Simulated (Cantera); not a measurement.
Cantera run, input and output.

```python
import numpy as np
import cantera as ct

gas = ct.Solution("gri30.yaml")
gas.TPX = 575, 450000, {'CH4': 1, 'O2': 2.22, 'N2': 8.36}
inlet = ct.Reservoir(gas, clone=True)
gas.equilibrate("HP")  # start burning
reactor = ct.IdealGasConstPressureReactor(gas, energy="on", clone=False)
exhaust = ct.Reservoir(gas, clone=True)
tau = [0.08, 0.037, 0.017, 0.0079, 0.0037, 0.0017, 0.00079, 0.00037, 0.00017, 7.9e-05][0]
for a, b in ((inlet, reactor), (reactor, exhaust)):
    ct.MassFlowController(a, b, mdot=lambda t: reactor.mass / tau)
net = ct.ReactorNet([reactor])
show = ['CH4', 'O2', 'H2O2', 'CH2O', 'HCN']

rows = []
print(f"{'tau/s':>10s}{'T/K':>9s}" + "".join(f"{s:>11s}" for s in show))
for tau in [0.08, 0.037, 0.017, 0.0079, 0.0037, 0.0017, 0.00079, 0.00037, 0.00017, 7.9e-05]:
    net.initial_time = 0.0
    net.advance(30 * tau)
    before = gas.X
    net.advance(40 * tau)
    drift = np.max(np.abs(gas.X - before) / (gas.X + 1e-9))
    rows.append([gas.T, *gas[show].X, drift])
    print(f"{tau:10.3e}{gas.T:9.1f}" + "".join(f"{x:11.3e}" for x in gas[show].X))
```

Result:

```
     tau/s      T/K        CH4         O2       H2O2       CH2O        HCN
 8.000e-02   2319.1  9.559e-07  1.887e-02  2.299e-07  1.687e-07  1.505e-07
 3.700e-02   2319.3  2.010e-06  1.930e-02  2.347e-07  3.576e-07  2.396e-07
 1.700e-02   2318.0  4.190e-06  1.981e-02  2.414e-07  7.518e-07  3.420e-07
 7.900e-03   2313.6  8.438e-06  2.036e-02  2.513e-07  1.524e-06  4.483e-07
 3.700e-03   2304.2  1.626e-05  2.104e-02  2.679e-07  2.949e-06  5.651e-07
 1.700e-03   2286.8  3.044e-05  2.201e-02  2.984e-07  5.502e-06  7.105e-07
 7.900e-04   2260.0  5.442e-05  2.340e-02  3.496e-07  9.678e-06  8.914e-07
 3.700e-04   2222.6  9.561e-05  2.529e-02  4.277e-07  1.643e-05  1.120e-06
 1.700e-04   2172.5  1.735e-04  2.787e-02  5.419e-07  2.815e-05  1.431e-06
 7.900e-05   2110.4  3.291e-04  3.131e-02  6.969e-07  4.928e-05  1.857e-06
```

Computed with Cantera and GRI-Mech 3.0 (53 species, 325 reactions).
